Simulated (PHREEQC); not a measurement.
Predominance of Cd at 25 °C: total Cd 4e-05 mol/kgw, in an inert sodium salt; pH is set by adding NaOH or an inert acid, and the ionic strength runs from 0.010 to 0.41 mol/kgw over the map. No CO2 enters from the air. The second axis is log10 of total C(4) in mol/kgw; Cd is present as Cd, under 0.21 atm of O2. Solids allowed: Cd(OH)2, Otavite. Others were left out.  Each point names the form that holds most of the Cd.

Equilibrium calculation in PHREEQC: ion-association model, wateq4f.dat.

```
log total C(4) | pH from 2 to 12 in steps of 0.83
    -1 | A  A  A  A  A  B  B  B  B  B  B  B  C
 -1.33 | A  A  A  A  A  B  B  B  B  B  B  B  C
 -1.67 | A  A  A  A  A  B  B  B  B  B  B  B  C
    -2 | A  A  A  A  A  B  B  B  B  B  B  B  C
 -2.33 | A  A  A  A  A  B  B  B  B  B  B  B  C
 -2.67 | A  A  A  A  A  A  B  B  B  B  B  B  C
    -3 | A  A  A  A  A  A  B  B  B  B  B  B  C
 -3.33 | A  A  A  A  A  A  B  B  B  B  B  C  C
 -3.67 | A  A  A  A  A  A  B  B  B  B  B  C  C
    -4 | A  A  A  A  A  A  A  B  B  B  B  C  C
 -4.33 | A  A  A  A  A  A  A  B  B  B  B  C  C
 -4.67 | A  A  A  A  A  A  A  A  A  B  C  C  C
    -5 | A  A  A  A  A  A  A  A  A  C  C  C  C
```

Key: A = Cd+2, B = Otavite (solid), C = Cd(OH)2 (solid).

Phases and species missing from the database can't appear, and slow reactions may keep a real system off this map.
